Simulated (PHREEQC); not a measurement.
PHREEQC input (ion-association model, phreeqc.dat):

```
SOLUTION 1
  temp 25
  units mol/kgw
  pH 7 charge
  F 0.1972
  N(-3) 0.095
  Si 0.0012
  B 0.00019
  Cl 0.0405
END
```

Output (species under 1e-08 mol/kgw left out):

```
Initial solution 1.

-----------------------------Solution composition------------------------------

	Elements           Molality       Moles

	B                 1.900e-04   1.900e-04
	Cl                4.050e-02   4.050e-02
	F                 1.972e-01   1.972e-01
	N(-3)             9.500e-02   9.500e-02
	Si                1.200e-03   1.200e-03

----------------------------Description of solution----------------------------

                                       pH  =   2.562      Charge balance
                                       pe  =   4.000
    Specific Conductance (µS/cm,  25°C)  = 11179
                        Density (g/cm³)  =   0.99978
                               Volume (L)  =   1.00729
                        Activity of water  =   0.995
                 Ionic strength (mol/kgw)  =   9.952e-02
                       Mass of water (kg)  =   1.000e+00
                 Total alkalinity (eq/kg)  =  -1.427e-01
                       Temperature (°C)  =  25.00
                  Electrical balance (eq)  =  -5.465e-13
 Percent error, 100*(Cat-|An|)/(Cat+|An|)  =  -0.00
                               Iterations  =  15
                                  Total H  = 1.115298e+02
                                  Total O  = 5.550622e+01

----------------------------Distribution of species----------------------------

                                               Log       Log       Log    mole V
   Species          Molality    Activity  Molality  Activity     Gamma  cm³/mol

   H+              3.324e-03   2.744e-03    -2.478    -2.562    -0.083      0.00
   H2O             5.551e+01   9.947e-01     1.744    -0.002     0.000     18.07
B             1.900e-04
   BF4-            1.894e-04   1.480e-04    -3.723    -3.830    -0.107     (0)
   BF3OH-          5.797e-07   4.531e-07    -6.237    -6.344    -0.107     (0)
Cl            4.050e-02
   Cl-             4.050e-02   3.106e-02    -1.393    -1.508    -0.115     18.34
F             1.972e-01
   HF              1.169e-01   1.196e-01    -0.932    -0.922     0.010     12.50
   F-              3.816e-02   2.907e-02    -1.418    -1.537    -0.118     -1.05
   HF2-            1.708e-02   1.335e-02    -1.768    -1.875    -0.107     22.33
   SiF6-2          1.200e-03   4.521e-04    -2.921    -3.345    -0.424     43.64
   BF4-            1.894e-04   1.480e-04    -3.723    -3.830    -0.107     (0)
   BF3OH-          5.797e-07   4.531e-07    -6.237    -6.344    -0.107     (0)
N(-3)         9.500e-02
   NH4+            9.500e-02   7.078e-02    -1.022    -1.150    -0.128     18.17
   NH3             1.437e-08   1.470e-08    -7.843    -7.833     0.010     24.42
Si            1.200e-03
   SiF6-2          1.200e-03   4.521e-04    -2.921    -3.345    -0.424     43.64

------------------------------Saturation indices-------------------------------

  Phase               SI** log IAP   log K(298 K,   1 atm)

  Chalcedony      -10.51    -14.06   -3.55  SiO2
  H2(g)           -13.17    -16.27   -3.10  H2
  H2O(g)           -1.51     -0.00    1.50  H2O
  NH3(g)           -9.63     -7.83    1.80  NH3
  O2(g)           -56.95    -59.84   -2.89  O2
  Quartz          -10.08    -14.06   -3.98  SiO2
  SiO2(a)         -11.35    -14.06   -2.71  SiO2

**For a gas, SI = log10(fugacity). Fugacity = pressure * phi / 1 atm.
  For ideal gases, phi = 1.
```

No solid was allowed to form. SiF6-2 is the database's only silicon fluoride. Real BF4- forms and hydrolyses slowly; the run takes it at equilibrium. Rows of some solids may be left out of the saturation table. The pe isn't typed and stays at its default of 4, so the indices of metals, sulfur and redox gases mean little. The printed conductance leaves out ions that have no diffusion coefficient in the database.
